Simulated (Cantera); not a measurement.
Charge: 1 mol Si(CH3)4, 0.084 mol C2H4, a varied amount of H2, at 0.00133 bar.

Equilibrium computed with Cantera from the NASA thermochemical tables; the gas is ideal and each condensed phase is pure. Candidate condensed phases: C, C6H6, C7H8, C8H18, Si, SiC; 87 gas species. Equilibrium is a limit: real reactors are often held back by kinetics, nucleation or transport.

Q: What condenses at these points (T in °C, n(H2) in mol): (2177, 520); (1677, 5.4); (2077, 240); (1677, 12); (1977, 25); (1577, 25)?

A: 
```tsv
T (°C)	n(H2) in mol	condensed phases	Si condensed (%)
2177	520	gas only	0.0
1677	5.4	C + SiC	98.9
2077	240	C	0.0
1677	12	C + SiC	98.3
1977	25	C	0.0
1577	25	C + SiC	99.5
```
